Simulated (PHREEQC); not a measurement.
Part of a PHREEQC output (ion-association model, phreeqc.dat) (species under 1e-09 mol/kgw left out):

```
Initial solution 1.

-----------------------------Solution composition------------------------------

	Elements           Molality       Moles

	Mn(2)             3.000e-02   3.000e-02
	S(6)              2.200e-01   2.200e-01

----------------------------Description of solution----------------------------

                                       pH  =   0.800      Charge balance
                                       pe  =   4.000
    Specific Conductance (µS/cm,  25°C)  = 64658
                        Density (g/cm³)  =   1.01245
                               Volume (L)  =   1.01059
                        Activity of water  =   0.992
                 Ionic strength (mol/kgw)  =   3.001e-01
                       Mass of water (kg)  =   1.000e+00
                 Total alkalinity (eq/kg)  =  -3.800e-01
                       Temperature (°C)  =  25.00
                  Electrical balance (eq)  =   3.404e-12
 Percent error, 100*(Cat-|An|)/(Cat+|An|)  =   0.00
                               Iterations  =  10
                                  Total H  = 1.113924e+02
                                  Total O  = 5.638622e+01

----------------------------Distribution of species----------------------------

                                               Log       Log       Log    mole V
   Species          Molality    Activity  Molality  Activity     Gamma  cm³/mol

   H+              2.024e-01   1.583e-01    -0.694    -0.800    -0.107      0.00
   H2O             5.551e+01   9.925e-01     1.744    -0.003     0.000     18.07
Mn(2)         3.000e-02
   Mn+2            2.131e-02   6.184e-03    -1.671    -2.209    -0.537    -17.16
   MnSO4           8.686e-03   9.307e-03    -2.061    -2.031     0.030     22.54
S(6)          2.200e-01
   HSO4-           1.776e-01   1.303e-01    -0.751    -0.885    -0.135     40.74
   SO4-2           3.371e-02   8.463e-03    -1.472    -2.072    -0.600     16.46
   MnSO4           8.686e-03   9.307e-03    -2.061    -2.031     0.030     22.54

------------------------------Saturation indices-------------------------------

  Phase               SI** log IAP   log K(298 K,   1 atm)

  H2(g)            -9.65    -12.75   -3.10  H2
  H2O(g)           -1.51     -0.00    1.50  H2O
  Hausmannite     -53.27      7.76   61.03  Mn3O4
  Manganite       -21.15      4.19   25.34  MnOOH
  O2(g)           -63.99    -66.88   -2.89  O2
  Pyrochroite     -15.81     -0.61   15.20  Mn(OH)2
  Pyrolusite      -32.40      8.98   41.38  MnO2:H2O

**For a gas, SI = log10(fugacity). Fugacity = pressure * phi / 1 atm.
  For ideal gases, phi = 1.
```

Task: What share of the Mn does its main species hold, and what mean charge does dissolved Mn carry?

Result: Mn+2 holds 71 % of the Mn; over all its species the charge per Mn is 1.42.

Precipitation was switched off in this run. Species that the database lacks are ignored. Rows of some solids may be left out of the saturation table. The pe isn't typed and stays at its default of 4, so the indices of metals, sulfur and redox gases mean little.
